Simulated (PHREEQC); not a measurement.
PHREEQC input (ion-association model, wateq4f.dat):

```
SOLUTION 1
  temp 25
  units mol/kgw
  pH 7 charge
  S(6) 0.011
  Ni 0.011
  Cl 0.00944
  Cu(2) 0.00077
  Na 0.0079
END
```

Output (species under 1e-08 mol/kgw left out):

```
Initial solution 1.

-----------------------------Solution composition------------------------------

	Elements           Molality       Moles

	Cl                9.440e-03   9.440e-03
	Cu(2)             7.700e-04   7.700e-04
	Na                7.900e-03   7.900e-03
	Ni                1.100e-02   1.100e-02
	S(6)              1.100e-02   1.100e-02

----------------------------Description of solution----------------------------

                                       pH  =   5.547      Charge balance
                                       pe  =   4.000
                        Activity of water  =   0.999
                 Ionic strength (mol/kgw)  =   4.153e-02
                       Mass of water (kg)  =   1.000e+00
                 Total alkalinity (eq/kg)  =   3.264e-13
                       Temperature (°C)  =  25.00
                  Electrical balance (eq)  =   3.593e-13
 Percent error, 100*(Cat-|An|)/(Cat+|An|)  =   0.00
                               Iterations  =   9
                                  Total H  = 1.110124e+02
                                  Total O  = 5.555022e+01

----------------------------Distribution of species----------------------------

                                               Log       Log       Log    mole V
   Species          Molality    Activity  Molality  Activity     Gamma  cm³/mol

   H+              3.296e-06   2.839e-06    -5.482    -5.547    -0.065      0.00
   H2O             5.551e+01   9.994e-01     1.744    -0.000     0.000     18.07
Cl            9.440e-03
   Cl-             9.339e-03   7.704e-03    -2.030    -2.113    -0.084     (0)
   NiCl+           8.992e-05   7.479e-05    -4.046    -4.126    -0.080     (0)
   CuCl+           6.923e-06   5.732e-06    -5.160    -5.242    -0.082     (0)
   NiCl2           2.072e-06   2.092e-06    -5.684    -5.679     0.004     (0)
   CuCl2           2.349e-08   2.372e-08    -7.629    -7.625     0.004     (0)
Cu(2)         7.700e-04
   Cu+2            5.473e-04   2.764e-04    -3.262    -3.558    -0.297     (0)
   CuSO4           2.122e-04   2.142e-04    -3.673    -3.669     0.004     (0)
   CuCl+           6.923e-06   5.732e-06    -5.160    -5.242    -0.082     (0)
   CuOH+           1.175e-06   9.732e-07    -5.930    -6.012    -0.082     (0)
   Cu2(OH)2+2      8.657e-07   4.144e-07    -6.063    -6.383    -0.320     (0)
   Cu(OH)2         7.090e-07   7.158e-07    -6.149    -6.145     0.004     (0)
   CuCl2           2.349e-08   2.372e-08    -7.629    -7.625     0.004     (0)
Na            7.900e-03
   Na+             7.753e-03   6.466e-03    -2.111    -2.189    -0.079     (0)
   NaSO4-          1.466e-04   1.230e-04    -3.834    -3.910    -0.076     (0)
Ni            1.100e-02
   Ni+2            8.074e-03   3.865e-03    -2.093    -2.413    -0.320     (0)
   NiSO4           2.833e-03   2.860e-03    -2.548    -2.544     0.004     (0)
   NiCl+           8.992e-05   7.479e-05    -4.046    -4.126    -0.080     (0)
   NiCl2           2.072e-06   2.092e-06    -5.684    -5.679     0.004     (0)
   Ni(SO4)2-2      1.218e-06   5.829e-07    -5.914    -6.234    -0.320     (0)
   NiOH+           2.258e-07   1.878e-07    -6.646    -6.726    -0.080     (0)
S(6)          1.100e-02
   SO4-2           7.805e-03   3.795e-03    -2.108    -2.421    -0.313     (0)
   NiSO4           2.833e-03   2.860e-03    -2.548    -2.544     0.004     (0)
   CuSO4           2.122e-04   2.142e-04    -3.673    -3.669     0.004     (0)
   NaSO4-          1.466e-04   1.230e-04    -3.834    -3.910    -0.076     (0)
   HSO4-           1.259e-06   1.047e-06    -5.900    -5.980    -0.080     (0)
   Ni(SO4)2-2      1.218e-06   5.829e-07    -5.914    -6.234    -0.320     (0)

------------------------------Saturation indices-------------------------------

  Phase               SI** log IAP   log K(298 K,   1 atm)

  Antlerite         0.80      9.09    8.29  Cu3(OH)4SO4
  Atacamite         0.07      7.41    7.34  Cu2(OH)3Cl
  Brochantite       1.29     16.63   15.34  Cu4(OH)6SO4
  Bunsenite        -3.77      8.68   12.45  NiO
  Chalcanthite     -3.34     -5.98   -2.64  CuSO4:5H2O
  Cu(OH)2          -1.11      7.53    8.64  Cu(OH)2
  CuOCuSO4         -9.97      1.56   11.53  CuO:CuSO4
  CuSO4            -8.99     -5.98    3.01  CuSO4
  H2(g)           -19.09    -22.24   -3.15  H2
  H2O(g)           -1.51     -0.00    1.51  H2O
  Halite           -5.88     -4.30    1.58  NaCl
  Langite          -0.17     16.62   16.79  Cu4(OH)6SO4:H2O
  Melanothallite  -11.51     -7.78    3.73  CuCl2
  Mirabilite       -5.69     -6.80   -1.11  Na2SO4:10H2O
  Morenosite       -2.48     -4.84   -2.36  NiSO4:7H2O
  Ni(OH)2          -2.12      8.68   10.80  Ni(OH)2
  Ni4(OH)6SO4     -10.79     21.21   32.00  Ni4(OH)6SO4
  O2(g)           -45.00    -47.89   -2.89  O2
  Retgersite       -2.80     -4.84   -2.04  NiSO4:6H2O
  Tenorite         -0.08      7.54    7.62  CuO
  Thenardite       -6.62     -6.80   -0.18  Na2SO4

**For a gas, SI = log10(fugacity). Fugacity = pressure * phi / 1 atm.
  For ideal gases, phi = 1.
```

Precipitation was switched off in this run. Saturation is exceeded, for instance for Brochantite, Antlerite; the values hold only as long as no solid forms. Rows of some solids may be left out of the saturation table. The pe isn't typed and stays at its default of 4, so the indices of metals, sulfur and redox gases mean little.
